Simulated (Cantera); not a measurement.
# Dilute partial oxidation

An isothermal, constant-pressure homogeneous reactor starts with C2H6 : O2 : N2 = 0.0029 : 0.02 : 1 (molar parts), equivalence ratio 0.51, at 1073 K and 1.68 atm.

Model: GRI-Mech 3.0 (53 species, 325 reactions), integrated in Cantera.

```tsv
t (s)	x C2H6	x O2	x C2H	x OH	x N2O
0.000300	0.00284	0.0196	<1e-12	1.59e-11	<1e-12
0.00108	0.00283	0.0196	<1e-12	5.98e-11	<1e-12
0.00387	0.00283	0.0196	<1e-12	2.79e-10	1.08e-12
0.0139	0.00283	0.0195	<1e-12	1.34e-9	2.53e-11
0.0500	0.00259	0.0194	<1e-12	5.30e-8	5.53e-10
0.180	<1e-12	0.0104	<1e-12	1.64e-6	2.35e-7
0.646	<1e-12	0.00971	<1e-12	6.16e-7	3.99e-7
2.32	<1e-12	0.00962	<1e-12	2.34e-7	4.15e-7
8.35	<1e-12	0.00962	<1e-12	1.31e-7	3.45e-7
30.0	<1e-12	0.00962	<1e-12	9.45e-8	1.71e-7
```
x: mole fraction; the columns are a selection and need not sum to one.

Equilibrium at this temperature and pressure: C2H6 <1e-12, O2 0.00961, C2H <1e-12, OH 5.15e-8, N2O 1.76e-9 (gas phase only).
